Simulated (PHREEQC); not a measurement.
Predominance of As at 25 °C: total As 1e-06 mol/kgw, in an inert sodium salt; pH is set by adding NaOH or an inert acid, and the ionic strength runs from 0.10 to 0.24 mol/kgw over the map. No CO2 enters from the air. The second axis is pe, inside the stability field of water, with full redox equilibrium. The run lets Arsenolite, As_native precipitate or redissolve, and no other solid.  Each point names the form that holds most of the As.

The numbers come from PHREEQC with the ion-association model, wateq4f.dat.

Problem. At pe = -4, how does the predominant form change with pH (grid from 5 to 13, step 1)?

Solution. As_native (solid) at pH 5 to 6; H3AsO3 (aq) at pH 7 to 9; HAsO4-2 at pH 10 to 11; AsO4-3 at pH 12 to 13.

Problem. At pe = 11, how does the predominant form change with pH (grid from 1 to 9, step 1)?

Solution. H3AsO4 (aq) at pH 1 to 2; H2AsO4- at pH 3 to 6; HAsO4-2 at pH 7 to 9.

Phases and species missing from the database can't appear, and slow reactions may keep a real system off this map.
